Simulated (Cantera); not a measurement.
A Cantera script and what it prints.

```python
import numpy as np
import cantera as ct

gas_names = """
    CO O3 CS2
""".split()
cond_names = """
    S(cr1) S(cr2) S(L)
""".split()


def load(file, names, dense=False):
    # The tables refer to 1 bar. Condensed volumes are neglected.
    table = {s.name: s for s in ct.Species.list_from_file(file)}
    out = []
    for n in names:
        d = dict(table[n].input_data)
        d["thermo"] = dict(d["thermo"], **{"reference-pressure": 1e5})
        if dense:
            d["equation-of-state"] = {"model": "constant-volume", "density": "1e6 g/cm^3"}
        out.append(ct.Species.from_dict(d))
    return out


species = {s.name: s for s in load("nasa_gas.yaml", gas_names) + load("nasa_condensed.yaml", cond_names)}
# Each term lists the table entries of one substance; the one whose range holds T is used.
reactions = {
    '3 CO(g) + 6 S = O3(g) + 3 CS2(g)':
        [(-3, ['CO']), (-6, ['S(cr1)', 'S(cr2)', 'S(L)']), (1, ['O3']), (3, ['CS2'])],
}


def pick(names, T):
    return next(species[n] for n in names if species[n].thermo.min_temp <= T <= species[n].thermo.max_temp)


results = []
for label, terms in reactions.items():
    print(label)
    print("     T/K   dH/kJ  dS/(J/K)   dG/kJ   log10 K")
    for T in [300, 600, 650, 700, 750, 800, 850, 900, 950, 1000, 1050]:
        used = [(nu, pick(names, T)) for nu, names in terms]
        dH = sum(nu * s.thermo.h(T) for nu, s in used) / 1e6
        dS = sum(nu * s.thermo.s(T) for nu, s in used) / 1e3
        dG = dH - T * dS / 1e3
        logK = -dG * 1e6 / (ct.gas_constant * T * np.log(10))
        results.append((label, T, dH, dS, dG, logK, [s.name for _, s in used]))
        print(f"{T:8g} {dH:8.1f} {dS:8.1f} {dG:8.1f} {logK:8.2f}")
```

It prints:

```
3 CO(g) + 6 S = O3(g) + 3 CS2(g)
     T/K   dH/kJ  dS/(J/K)   dG/kJ   log10 K
     300    824.1    167.3    773.9  -134.75
     600    782.6     71.2    739.8   -64.41
     650    778.6     64.8    736.4   -59.18
     700    775.4     60.2    733.3   -54.72
     750    772.8     56.5    730.4   -50.87
     800    770.1     53.1    727.7   -47.51
     850    767.1     49.5    725.1   -44.56
     900    763.7     45.5    722.7   -41.94
     950    760.0     41.5    720.5   -39.62
    1000    756.7     38.2    718.5   -37.53
    1050    754.1     35.6    716.7   -35.65
```

Source: NASA polynomial tables (part measured, part estimated), evaluated in Cantera. Condensed species are held in their standard states even where they would react or evaporate.
